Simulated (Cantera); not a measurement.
Source: NASA polynomial tables (part measured, part estimated), evaluated in Cantera. Values are per mole of reaction as written; species without (g) are pure solids or liquids, kept so even where they would boil at 1 bar.

6 NH4Cl + 2 Ti ⇌ 3 H2(g) + 2 TiCl3(g) + 6 NH3(g)

| T (K) | ΔH° (kJ) | ΔS° (J/K) | ΔG° (kJ) | log10 K |
|---|---|---|---|---|
| 398 | … | … | … | … |
| 423 | 512.2 | 1493.5 | -119.6 | 14.77 |
| 448 | 506.7 | 1480.9 | -156.8 | 18.28 |
| 473 | 479.5 | 1421.5 | -192.9 | 21.30 |
| 498 | 477.3 | 1416.9 | -228.4 | 23.95 |
| 523 | 474.8 | 1412.0 | -263.7 | 26.34 |
| 548 | … | … | … | … |
| 573 | 468.9 | 1401.4 | -334.1 | 30.45 |
| 598 | … | … | … | … |
| 623 | … | … | … | … |

Q: What belongs in the gaps?

A: 
- 398, ΔH° (kJ): 517.2
- 398, ΔS° (J/K): 1505.8
- 398, ΔG° (kJ): -82.1
- 398, log10 K: 10.77
- 548, ΔH° (kJ): 472.0
- 548, ΔS° (J/K): 1406.9
- 548, ΔG° (kJ): -299.0
- 548, log10 K: 28.50
- 598, ΔH° (kJ): 465.6
- 598, ΔS° (J/K): 1395.7
- 598, ΔG° (kJ): -369.0
- 598, log10 K: 32.23
- 623, ΔH° (kJ): 462.0
- 623, ΔS° (J/K): 1389.8
- 623, ΔG° (kJ): -403.9
- 623, log10 K: 33.86
